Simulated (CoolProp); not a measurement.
Computed with CoolProp (reference Helmholtz-energy equation of state, Akasaka 2012).

Question: Give the vapour pressure (MPa), liquid density (kg/m³), vapour density (kg/m³), enthalpy of vaporisation (kJ/kg) of saturated CF3OCH3 (HFE-143m) at -7.75, 10.25, 46.45 °C.

Answer: 
| T (°C) | p (MPa) | liquid density (kg/m³) | vapour density (kg/m³) | enthalpy of vaporisation (kJ/kg) |
|---|---|---|---|---|
| -7.75 | 0.193 | 1190 | 9.48 | 204 |
| 10.25 | 0.364 | 1140 | 17.5 | 190 |
| 46.45 | 1.03 | 1010 | 50.2 | 157 |
